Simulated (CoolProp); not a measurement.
The fluid at 298.15 K and 18.8 MPa flows at 0.73 m/s in a round tube of 20 mm bore and 1.5 µm roughness, fully developed (64/Re and Nu = 3.66 if laminar; Colebrook and Gnielinski if turbulent). The same conditions are run with several fluids, on thermodynamics alone (safety and materials aside).

The numbers come from the reference Helmholtz-energy equation of state of each fluid (ethylbenzene: Zhou 2012; R123: Younglove 1994; CH2F2 (R32): Tillner-Roth 1997; n-dodecane: Lemmon 2004; R245fa: Akasaka 2015) in CoolProp.

Problem. Rank ethylbenzene, R123, CH2F2 (R32), n-dodecane, R245fa by Reynolds number, highest first.

Solution. CH2F2 (R32) (105000), R123 (42100), R245fa (40600), ethylbenzene (17900), n-dodecane (6520)

| fluid | Darcy friction factor | pressure drop (Pa/m) | heat-transfer coefficient (W/(m² K)) | mass flow (kg/h) |
|---|---|---|---|---|
| ethylbenzene | 0.0267 | 312 | 996 | 723 |
| R123 | 0.0220 | 442 | 1130 | 1250 |
| CH2F2 (R32) | 0.0182 | 252 | 2320 | 858 |
| n-dodecane | 0.0348 | 351 | 591 | 626 |
| R245fa | 0.0221 | 409 | 1320 | 1150 |

Transport values come from each fluid's own correlations; those of ethylbenzene, CH2F2 (R32), R245fa are estimates that may be off by 10 % or more.
